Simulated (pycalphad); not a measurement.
An equivalent pycalphad script:

```python
from pycalphad import Database, equilibrium, calculate, variables as v
import numpy as np
db = Database('COST507.tdb')
comps = ['AL', 'SI', 'C', 'VA']
phases = ['AL4C3', 'AL4SIC4', 'AL8SIC7', 'CSI', 'DIAMOND_A4', 'FCC_A1', 'GRAPHITE', 'LIQUID']
eq = equilibrium(db, comps, phases, {v.X('SI'): 0.0892, v.X('C'): 0.0096, v.T: np.arange(1850, 499, -50), v.P: 101325, v.N: 1}, output=['HM', 'SM'])
```

CALPHAD calculation (pycalphad, COST 507 light-alloy database (1999)), 1 atm. These are 1990s assessments: newer ones move some temperatures and phases. Phase fractions are per mole of atoms.

Results at three of the temperatures:

```
T = 1850.00 K, P = 101325 Pa, N = 1 mol of atoms
G = -116911 J/mol, H = 59860 J/mol, S = 95.55 J/(mol K)  (SER reference)
chemical potentials (J/mol): Al -116023, Si -131260, C -66907
phase             fraction      x(Al)      x(Si)       x(C)
LIQUID              0.9886     0.9051     0.0902     0.0048
AL4C3               0.0114     0.5662     0.0052     0.4286
```

```
T = 1150.00 K, P = 101325 Pa, N = 1 mol of atoms
G = -55230 J/mol, H = 36751 J/mol, S = 79.98 J/(mol K)  (SER reference)
chemical potentials (J/mol): Al -55037, Si -55627, C -69654
phase             fraction      x(Al)      x(Si)       x(C)
LIQUID              0.9781     0.9102     0.0898   2.07e-07
AL8SIC7             0.0219     0.5000     0.0625     0.4375
```

```
T = 700.00 K, P = 101325 Pa, N = 1 mol of atoms
G = -24697 J/mol, H = 10053 J/mol, S = 49.64 J/(mol K)  (SER reference)
chemical potentials (J/mol): Al -24892, Si -17484, C -73346
phase             fraction      x(Al)      x(Si)       x(C)
FCC_A1              0.8947     0.9965     0.0035   4.75e-14
DIAMOND_A4          0.0837   2.92e-08     1.0000   4.92e-13
AL4SIC4             0.0216     0.4444     0.1111     0.4444
```

Changes of the phase set, refined by bisection:

```csv
T (K),phases above,phases below
1521.8,AL4C3 + liquid,AL4C3 + AL8SIC7 + liquid
1514.5,AL4C3 + AL8SIC7 + liquid,AL8SIC7 + liquid
939.8,AL8SIC7 + liquid,AL4SIC4 + AL8SIC7 + liquid
927.7,AL4SIC4 + AL8SIC7 + liquid,AL4SIC4 + liquid
874.5,AL4SIC4 + liquid,AL4SIC4 + fcc + liquid
850.1,AL4SIC4 + fcc + liquid,AL4SIC4 + diamond (Si) + fcc
698 ± 1,AL4SIC4 + diamond (Si) + fcc,AL8SIC7 + diamond (Si) + fcc
```

Database names, with the compositions (at.%) that they take in these runs: AL4C3: Al 57 C 43 Si 0; AL8SIC7: Al 50 C 44 Si 6; AL4SIC4: Al 44 C 44 Si 11. FCC_A1 is fcc; DIAMOND_A4 is diamond (Si).
